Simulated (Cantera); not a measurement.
A Cantera script and what it prints.

```python
import numpy as np
import cantera as ct

gas_names = """
    CCL4 Pb
""".split()
cond_names = """
    C(gr) PbCL2(s) PbCL2(L)
""".split()


# ... load() reads the species with a 1 bar reference pressure and builds the phases ...
species = {s.name: s for s in load("nasa_gas.yaml", gas_names) + load("nasa_condensed.yaml", cond_names)}
# Each term lists the table entries of one substance; the one whose range holds T is used.
reactions = {
    'C + 2 PbCl2 = CCl4(g) + 2 Pb(g)':
        [(-1, ['C(gr)']), (-2, ['PbCL2(s)', 'PbCL2(L)']), (1, ['CCL4']), (2, ['Pb'])],
}


def pick(names, T):
    return next(species[n] for n in names if species[n].thermo.min_temp <= T <= species[n].thermo.max_temp)


results = []
for label, terms in reactions.items():
    print(label)
    print("     T/K   dH/kJ  dS/(J/K)   dG/kJ   log10 K")
    for T in [300, 850, 900, 950, 1000, 1050]:
        used = [(nu, pick(names, T)) for nu, names in terms]
        dH = sum(nu * s.thermo.h(T) for nu, s in used) / 1e6
        dS = sum(nu * s.thermo.s(T) for nu, s in used) / 1e3
        dG = dH - T * dS / 1e3
        logK = -dG * 1e6 / (ct.gas_constant * T * np.log(10))
        results.append((label, T, dH, dS, dG, logK, [s.name for _, s in used]))
        print(f"{T:8g} {dH:8.1f} {dS:8.1f} {dG:8.1f} {logK:8.2f}")
```

Output:

```
C + 2 PbCl2 = CCl4(g) + 2 Pb(g)
     T/K   dH/kJ  dS/(J/K)   dG/kJ   log10 K
     300   1013.4    382.9    898.5  -156.44
     850    940.8    275.9    706.3   -43.40
     900    935.9    270.2    692.6   -40.20
     950    930.9    264.9    679.3   -37.35
    1000    926.0    259.9    666.1   -34.79
    1050    921.1    255.1    653.3   -32.50
```

Source: NASA polynomial tables (part measured, part estimated), evaluated in Cantera. Condensed species are held in their standard states even where they would react or evaporate.
